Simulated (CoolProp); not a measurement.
The fluid at 493.4 K and 0.797 MPa is throttled through a valve to 0.288 MPa with no heat exchange. The same conditions are run with several fluids, on thermodynamics alone (safety and materials aside).

The numbers come from the reference Helmholtz-energy equation of state of each fluid (toluene: Lemmon 2006; R407C: Lemmon 2003; carbonyl sulfide: Lemmon 2006; ethanol: Schroeder 2014; 1-butene: Lemmon 2005) in CoolProp. Blends and air are pseudo-pure fits.

Q: Rank toluene, R407C, carbonyl sulfide, ethanol, 1-butene by temperature change (K), highest first.

A: R407C (-2.2), 1-butene (-2.9), carbonyl sulfide (-3.3), ethanol (-6.5), toluene (-8.1)

| fluid | final density (kg/m³) |
|---|---|
| toluene | 6.93 |
| R407C | 6.12 |
| carbonyl sulfide | 4.27 |
| ethanol | 3.34 |
| 1-butene | 4.02 |
